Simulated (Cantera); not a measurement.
**Premixed flame**

A freely propagating, adiabatic, planar premixed flame of CO : H₂ : CH₄ : O₂ : N₂ = 1 : 0.09 : 0.068 : 0.681 : 2.93 (molar parts), unburnt at 550 K and 1.01 bar; mixture-averaged transport, grid criteria slope 0.08 and curve 0.16, no radiation.

Model: GRI-Mech 3.0 (53 species, 325 reactions), integrated in Cantera. Burning velocities carry a grid error of a few per cent, more on coarse grids.

```
z (mm)  T (K)  u (m/s)    x CO     x H₂    x CH₄   x H₂O₂       x O    x CH₂O
------  -----  -------  ------  -------  -------  -------  --------  --------
-1.72     550     1.40   0.210   0.0189   0.0143    <1e-8     <1e-8     <1e-8
-1.15     550     1.40   0.210   0.0188   0.0143    <1e-8     <1e-8     <1e-8
-0.859    550     1.40   0.210   0.0187   0.0143  1.10e-8     <1e-8     <1e-8
-0.573    550     1.40   0.210   0.0184   0.0143  2.20e-7   1.19e-8   7.62e-8
-0.286    583     1.48   0.209   0.0167   0.0140  1.58e-5   2.55e-6   1.17e-5
-0.143    812     2.06   0.201   0.0143   0.0115  2.21e-5  0.000162   6.65e-5
0        1244     3.12   0.176  0.00964  0.00297  3.71e-6   0.00322  0.000124
0.143    1501     3.71   0.138  0.00486  5.89e-5  9.86e-7    0.0103   5.92e-6
0.286    1640     3.99   0.110  0.00414  3.52e-7  5.50e-7    0.0127   4.82e-8
0.573    1794     4.31  0.0864  0.00443    <1e-8  2.91e-7    0.0117     <1e-8
1.15     1940     4.61  0.0761  0.00403    <1e-8  1.57e-7   0.00868     <1e-8
2.29     2072     4.88  0.0669  0.00328    <1e-8  8.99e-8   0.00574     <1e-8
4.58     2184     5.10  0.0567  0.00257    <1e-8  5.71e-8   0.00364     <1e-8
```
x: mole fraction of selected species; z is measured from the peak of heat release.

| Quantity | Value |
|---|---|
| laminar burning velocity | 140 cm/s |
| thermal thickness | 0.573 mm |
| peak x(H₂O₂) | 2.65e-5 |
| peak x(O) | 0.0127 |
| peak x(CH₂O) | 0.000140 |
| grid points | 145 |
